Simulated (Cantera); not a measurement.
Charge: 1 mol Al₂O₃, 1.4 mol MgCl₂, a varied amount of O₂, held at 700 °C and 1.00 bar.

Method: chemical equilibrium by Gibbs-energy minimisation in Cantera with the NASA 1993 tables (ideal gas, pure condensed phases). Candidate condensed phases: Al, AlCl₃, Al₂O₃, Mg, MgAl₂O₄, MgCl₂, MgO; 22 gas species. Condensed phases not in the tables: AlOCl, alloys, solid solutions and most ternary compounds. Kinetics and transport are ignored.

Problem. At 2.2 mol O₂, list the 4 most abundant gas species with their mole fractions, and the condensed phases.

Solution. O₂ 0.517, Cl₂ 0.483, Cl 0.000178, MgCl₂ 1.87e-5. Condensed: MgAl₂O₄(s) + MgO(s).
